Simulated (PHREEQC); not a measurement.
Predominance of Mn at 25 °C: total Mn 0.002 mol/kgw, in an inert sodium salt; pH is set by adding NaOH or an inert acid, and the ionic strength runs from 0.011 to 0.15 mol/kgw over the map. No CO2 enters from the air. The second axis is pe, inside the stability field of water, with full redox equilibrium. Only these solids could form: Pyrochroite, Pyrolusite, Manganite, Hausmannite, Bixbyite.  Each point names the form that holds most of the Mn.

Computed with PHREEQC (ion-association model, wateq4f.dat).

Question: At pe = 15.5, how does the predominant form change with pH (grid from 1 to 4, step 1)?

Answer: Mn+2 at pH 1 to 3; Pyrolusite (solid) at pH 4.

Question: At pe = -2.5, how does the predominant form change with pH (grid from 3 to 13, step 1)?

Answer: Mn+2 at pH 3 to 9; Pyrochroite (solid) at pH 10; Hausmannite (solid) at pH 11 to 13.

Phases and species missing from the database can't appear, and slow reactions may keep a real system off this map.
